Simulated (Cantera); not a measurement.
Feed: 1 mol CCl4, 0.38 mol HCl, equilibrated at 1000 Pa.

Cantera equilibrium calculation (NASA polynomials, part measured and part estimated; ideal gas, pure solids and liquids). Candidate condensed phases: C, C6H6, C7H8, C8H18; 91 gas species. Gases not in the tables: chlorinated aromatics. Equilibrium is a limit: real reactors are often held back by kinetics, nucleation or transport.

x: gas mole fraction; n: condensed amount in mol.

```
T (°C)     x Cl    x Cl2   x HCl     x H    x CCl4      x H2   x C2Cl2  n C(graphite)
------  -------  -------  ------  ------  --------  --------  --------  -------------
500     4.48e-5    0.839   0.160  <1e-12   0.00117    <1e-12    <1e-12          0.997
700     0.00235    0.838   0.159  <1e-12   6.48e-5    <1e-12  7.29e-10          1.000
900      0.0319    0.811   0.157     ___   9.33e-6  2.58e-11   6.35e-8          1.000
1100      0.188    0.667   0.145     ___   1.72e-6  4.52e-10   1.27e-6          1.000
1300      0.544    0.340   0.116     ___   1.71e-7   4.76e-9   6.92e-6          1.000
1500      0.819   0.0869  0.0943     ___   5.42e-9   6.34e-8   1.11e-5          1.000
1700      0.894   0.0181  0.0883     ___  1.32e-10   9.93e-7   9.95e-6          1.000
1900      0.908  0.00448  0.0869     ___  5.13e-12   1.14e-5   8.08e-6          1.000
2100      0.912  0.00137  0.0853     ___    <1e-12   8.72e-5   6.62e-6          1.000
```

**Question.** Complete the blanks.

**Answer.** 
- 900, x H: 5.99e-12
- 1100, x H: 7.08e-10
- 1300, x H: 2.81e-8
- 1500, x H: 7.16e-7
- 1700, x H: 1.34e-5
- 1900, x H: 0.000163
- 2100, x H: 0.00130
